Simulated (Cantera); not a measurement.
Predominance diagram of Ti at 1577 °C against the partial pressures of O2 and CO (log10, bar). Source: NASA polynomial tables (part measured, part estimated), evaluated in Cantera. Candidates: Ti(β), TiC(s), TiO(s), TiO2(rutile), Ti2O3(s), Ti3O5(s), Ti4O7(s). Only these pure phases compete in this equilibrium. TiC, TiO: taken at fixed stoichiometry. Not in the tables: Magnéli phases beyond Ti4O7, TiC-TiO solid solutions.

```
log p(CO) \ log p(O2)
        columns: -21, -19.5, -18, -16.5, -15, -13.5, -12, -10.5, -9, -7.5, -6, -4.5, -3, -1.5, 0
      0  A A A A B C C D E E E A A A A
   -0.6  A A A B B C C D E E E E A A A
   -1.2  A A A B F C C D E E E E E A A
   -1.8  A A B B F C C D E E E E E E A
   -2.3  A B B B F C C D E E E E E E A
   -2.9  B B B G F C C D E E E E E E E
   -3.5  B B B G F C C D E E E E E E E
   -4.1  B B B G F C C D E E E E E E E
   -4.7  B B G G F C C D E E E E E E E
   -5.2  B B G G F C C D E E E E E E E
   -5.8  B B G G F C C D E E E E E E E
   -6.4  B G G G F C C D E E E E E E E
     -7  B G G G F C C D E E E E E E E
```

A: out of reach (another gas would pass 10 bar, or a non-metal would condense); B: TiC(s); C: Ti3O5(s); D: Ti4O7(s); E: TiO2(rutile); F: Ti2O3(s); G: TiO(s).
